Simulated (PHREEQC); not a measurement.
PHREEQC input (ion-association model, phreeqc.dat):

```
SOLUTION 1
  temp 25
  units mol/kgw
  pH 7 charge
  Cl 0.26
  Sr 0.13
  S(6) 0.002
  Na 0.004
  Si 0.00031
END
```

Output (species under 1e-08 mol/kgw left out):

```
Initial solution 1.

-----------------------------Solution composition------------------------------

	Elements           Molality       Moles

	Cl                2.600e-01   2.600e-01
	Na                4.000e-03   4.000e-03
	S(6)              2.000e-03   2.000e-03
	Si                3.100e-04   3.100e-04
	Sr                1.300e-01   1.300e-01

----------------------------Description of solution----------------------------

                                       pH  =   6.576      Charge balance
                                       pe  =   4.000
    Specific Conductance (µS/cm,  25°C)  = 23045
                        Density (g/cm³)  =   1.01513
                               Volume (L)  =   1.00571
                        Activity of water  =   0.993
                 Ionic strength (mol/kgw)  =   3.913e-01
                       Mass of water (kg)  =   1.000e+00
                 Total alkalinity (eq/kg)  =   2.416e-17
                       Temperature (°C)  =  25.00
                  Electrical balance (eq)  =  -1.746e-16
 Percent error, 100*(Cat-|An|)/(Cat+|An|)  =  -0.00
                               Iterations  =   6
                                  Total H  = 1.110137e+02
                                  Total O  = 5.551546e+01

----------------------------Distribution of species----------------------------

                                               Log       Log       Log    mole V
   Species          Molality    Activity  Molality  Activity     Gamma  cm³/mol

   H+              3.432e-07   2.652e-07    -6.464    -6.576    -0.112      0.00
   OH-             5.812e-08   3.791e-08    -7.236    -7.421    -0.186     -3.12
   H2O             5.551e+01   9.933e-01     1.744    -0.003     0.000     18.07
Cl            2.600e-01
   Cl-             2.600e-01   1.733e-01    -0.585    -0.761    -0.176     18.62
Na            4.000e-03
   Na+             3.996e-03   2.885e-03    -2.398    -2.540    -0.141     -0.72
   NaSO4-          3.838e-06   2.710e-06    -5.416    -5.567    -0.151     19.28
S(6)          2.000e-03
   SrSO4           1.169e-03   1.279e-03    -2.932    -2.893     0.039     24.24
   SO4-2           8.276e-04   1.874e-04    -3.082    -3.727    -0.645     16.75
   NaSO4-          3.838e-06   2.710e-06    -5.416    -5.567    -0.151     19.28
Si            3.100e-04
   H4SiO4          3.097e-04   3.389e-04    -3.509    -3.470     0.039     52.08
   H3SiO4-         2.820e-07   1.884e-07    -6.550    -6.725    -0.175     28.53
Sr            1.300e-01
   Sr+2            1.288e-01   3.500e-02    -0.890    -1.456    -0.566    -16.74
   SrSO4           1.169e-03   1.279e-03    -2.932    -2.893     0.039     24.24

------------------------------Saturation indices-------------------------------

  Phase               SI** log IAP   log K(298 K,   1 atm)

  Celestite         1.47     -5.18   -6.66  SrSO4
  Chalcedony        0.09     -3.46   -3.55  SiO2
  H2(g)           -21.20    -24.30   -3.10  H2
  H2O(g)           -1.51     -0.00    1.50  H2O
  Halite           -4.87     -3.30    1.57  NaCl
  O2(g)           -40.89    -43.78   -2.89  O2
  Quartz            0.52     -3.46   -3.98  SiO2
  SiO2(a)          -0.75     -3.46   -2.71  SiO2

**For a gas, SI = log10(fugacity). Fugacity = pressure * phi / 1 atm.
  For ideal gases, phi = 1.
```

Precipitation was switched off in this run. Examples of supersaturated solids here: Celestite, Quartz (slow to form). Others may be too. Rows of some solids may be left out of the saturation table. The pe isn't typed and stays at its default of 4, so the indices of metals, sulfur and redox gases mean little.
